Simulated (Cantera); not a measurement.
Charge: 1 mol CO, 0.01 mol NH3, held at 2550 K and 1600000 Pa.

Equilibrium computed with Cantera from the NASA thermochemical tables; the gas is ideal and each condensed phase is pure. Candidate condensed phases: C, C6H6, C7H8, C8H18, H2O; 136 gas species. Equilibrium is a limit: real reactors are often held back by kinetics, nucleation or transport.

Base state: CO 0.980, H2 0.0141, N2 0.00480, H 0.000926, CO2 0.000201, HCN 0.000171, HNC 2.12e-5, H2O 1.83e-5 (mole fractions); condensed: gas only.

### Question
What changes in the equilibrium state with this change: NH3 from 0.01 to 0.03 mol?

### Answer
```tsv
species	before	after
CO	0.980	0.942
H2	0.0141	0.0414
N2	0.00480	0.0140
H2O	1.83e-5	8.29e-5
HCN	0.000171	0.000312
HNC	2.12e-5	3.86e-5
```
